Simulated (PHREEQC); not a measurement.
Make-up at 67 °C: 0.072 mol KHCO3 and 0.099 mol Na2SO4 per kg of water. Closed to the air; pH follows from the charge balance.

Equilibrium calculation in PHREEQC: ion-association model, wateq4f.dat.

```csv
quantity,before,after
pH,7.50,8.88
ionic strength (mol/kgw),0.306,0.158
Na+ (mol/kgw),0.175,0.0796
HCO3- (mol/kgw),0.0638,0.0461
NaHCO3 (mol/kgw),0.00290,0.00110
CO2 (mol/kgw),0.00265,8.70e-5
SI of Nahcolite (NaHCO3),-2.05,-2.48
SI of Natron (Na2CO3:10H2O),-5.94,-5.31
```

**Question.** What was changed between the two runs?
(A) Na2SO4 from 0.099 to 0.109 mol/kgw
(B) Na2SO4 replaced by NaAsO2 at the same molality
(C) KHCO3 from 0.072 to 0.108 mol/kgw
(D) diluted 5-fold with water
(E) KHCO3 replaced by Cs2CO3 at the same molality

**Answer.** B, Na2SO4 replaced by NaAsO2 at the same molality

This is a speciation only: nothing precipitates in the calculation. At this temperature some constants are extrapolated from 25 °C, and those without enthalpy data are left unchanged.
